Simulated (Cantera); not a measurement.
Source: NASA polynomial tables (part measured, part estimated), evaluated in Cantera. Values are per mole of reaction as written; species without (g) are pure solids or liquids, kept so even where they would boil at 1 bar.

### Question
Between 375 and 550 K, where is each reaction favourable under standard conditions?
- 3 NiS2 + Ni3S2 → 2 Ni3S4
- NiS2 → NiS + S
- 6 NiS → Ni3S4 + Ni3S2

### Answer
- 3 NiS2 + Ni3S2 → 2 Ni3S4: ΔG° is -1 kJ at 375 K and -5 kJ at 550 K; it stays negative (K > 1). ΔH° is 13 kJ and ΔS° 33 J/K at 550 K.
- NiS2 → NiS + S: ΔG° is 39 kJ at 375 K and 35 kJ at 550 K; it stays positive (K < 1). ΔH° is 48 kJ and ΔS° 25 J/K at 550 K.
- 6 NiS → Ni3S4 + Ni3S2: ΔG° is 9 kJ at 375 K and 8 kJ at 550 K; it stays positive (K < 1). ΔH° is 11 kJ and ΔS° 5 J/K at 550 K.
